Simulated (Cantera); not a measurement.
Input: 1 mol C6H6, 0.12 mol O2, held at 2573.15 K and 97.0 Pa.

These are equilibrium values from Cantera (NASA tables, ideal gas, pure condensed phases), not measurements of a reactor. Candidate condensed phases: C, C6H6, C7H8, C8H18, H2O; 110 gas species. The numbers say what is thermodynamically allowed, not how fast it happens.

Base state: H 0.623, H2 0.319, CO 0.0508, C2H2 (acetylene) 0.00465, C3 0.00155, C2H 0.000759, C 0.000456, C2 0.000145 (mole fractions); condensed: C(graphite).

What changes in the equilibrium state with this change: C6H6 replaced by acetone?


```tsv
species	before	after
H	0.623	0.541
H2	0.319	0.240
CO	0.0508	0.213
C2H2 (acetylene)	0.00465	0.00350
C4H2	2.81e-5	2.12e-5
C2H	0.000759	0.000659
C2	0.000145	0.000145
C3	0.00155	0.00155
C(graphite), mol	5.68	1.68
```
The feed counts by its element totals alone.
